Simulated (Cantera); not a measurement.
**Reactions in the system Cl-Fe-H**

Standard-state values (1 bar) from the NASA 1993 polynomials, evaluated with Cantera. Values are per mole of reaction as written; species without (g) are pure solids or liquids, kept so even where they would boil at 1 bar.

H(g) + FeCl3 = FeCl2 + HCl(g)

```
T (K)  ΔH° (kJ)  ΔS° (J/K)  ΔG° (kJ)  log10 K    condensed phases
-----  --------  ---------  --------  -------  ------------------
300      -252.8       47.7    -267.1    46.50  FeCl3(s), FeCl2(s)
473      -255.9       39.8    -274.7    30.34  FeCl3(s), FeCl2(s)
498      -256.6       38.3    -275.7    28.91  FeCl3(s), FeCl2(s)
523      -257.3       36.8    -276.6    27.63  FeCl3(s), FeCl2(s)
548      -258.1       35.4    -277.5    26.45  FeCl3(s), FeCl2(s)
573      -258.9       34.0    -278.4    25.38  FeCl3(s), FeCl2(s)
598      -303.0      -42.4    -277.6    24.25  FeCl3(l), FeCl2(s)
623      -304.1      -44.1    -276.6    23.19  FeCl3(l), FeCl2(s)
648      -305.1      -45.8    -275.4    22.20  FeCl3(l), FeCl2(s)
```

2 FeCl2 + 2 HCl(g) = H2(g) + 2 FeCl3

| T (K) | ΔH° (kJ) | ΔS° (J/K) | ΔG° (kJ) | log10 K | condensed phases |
|---|---|---|---|---|---|
| 300 | 69.5 | -194.3 | 127.8 | -22.25 | FeCl2(s), FeCl3(s) |
| 473 | 73.6 | -184.0 | 160.7 | -17.74 | FeCl2(s), FeCl3(s) |
| 498 | 74.7 | -181.8 | 165.2 | -17.33 | FeCl2(s), FeCl3(s) |
| 523 | 75.9 | -179.4 | 169.7 | -16.95 | FeCl2(s), FeCl3(s) |
| 548 | 77.2 | -177.0 | 174.2 | -16.60 | FeCl2(s), FeCl3(s) |
| 573 | 78.5 | -174.8 | 178.6 | -16.28 | FeCl2(s), FeCl3(s) |
| 598 | 166.3 | -22.5 | 179.8 | -15.70 | FeCl2(s), FeCl3(l) |
| 623 | 168.1 | -19.6 | 180.3 | -15.12 | FeCl2(s), FeCl3(l) |
| 648 | 169.9 | -16.8 | 180.8 | -14.57 | FeCl2(s), FeCl3(l) |

Fe2Cl6(g) + 3 H2(g) = 2 Fe + 6 HCl(g)

| T (K) | ΔH° (kJ) | ΔS° (J/K) | ΔG° (kJ) | log10 K |
|---|---|---|---|---|
| 300 | 100.5 | 246.9 | 26.4 | -4.60 |
| 473 | 94.4 | 230.9 | -14.8 | 1.63 |
| 498 | 93.6 | 229.2 | -20.6 | 2.16 |
| 523 | 92.8 | 227.7 | -26.3 | 2.62 |
| 548 | 92.1 | 226.3 | -31.9 | 3.04 |
| 573 | 91.4 | 225.0 | -37.6 | 3.43 |
| 598 | 90.7 | 223.9 | -43.2 | 3.77 |
| 623 | 90.0 | 222.8 | -48.8 | 4.09 |
| 648 | 89.4 | 221.8 | -54.3 | 4.38 |
